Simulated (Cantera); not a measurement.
## Roasting and sulfation: FeS2 + SO3 + N2

Charge: 1 mol FeS2, 3.3 mol SO3, a varied amount of N2, held at 1.00 bar.

Cantera equilibrium calculation (NASA polynomials, part measured and part estimated; ideal gas, pure solids and liquids). Candidate condensed phases: Fe, FeO, FeS, FeSO4, FeS2, Fe2O3, Fe2(SO4)3, Fe3O4, S; 19 gas species. Mutual solubility and eutectic melting of coexisting phases are not modelled. The tables' stoichiometric FeO is somewhat more stable than real wüstite, so its field is too wide. FeO, FeS: taken at fixed stoichiometry. Equilibrium is a limit: real reactors are often held back by kinetics, nucleation or transport.

Q: Map the stable condensed phases over T = 1125, 1175, 1225, 1275, 1325, 1375, 1425, 1475, 1525, 1575, 1625 K and n(N2) in mol = 1.3, 1.8, 2.6, 3.6, 5.1, 7.1, 10, 14, 20, 28, 39.

A: 
```
T in K \ n(N2) in mol
         1.3 1.8 2.6 3.6 5.1 7.1  10  14  20  28  39
   1625    A   A   A   A   A   A   A   A   A   A   A
   1575    A   A   A   A   A   A   A   A   A   A   A
   1525    A   A   A   A   A   A   A   A   A   A   A
   1475    A   A   A   A   A   A   A   A   A   A   A
   1425    B   B   C   C   A   A   A   A   A   A   A
   1375    B   B   B   B   B   B   D   D   D   A   A
   1325    B   B   B   B   B   B   B   B   B   D   D
   1275    B   B   B   B   B   B   B   B   B   B   B
   1225    B   B   B   B   B   B   B   B   B   B   B
   1175    B   B   B   B   B   B   B   B   B   B   B
   1125    B   B   B   B   B   B   B   B   B   B   B
```
A: FeO; B: FeS + Fe3O4; C: FeO + Fe3O4; D: Fe3O4.
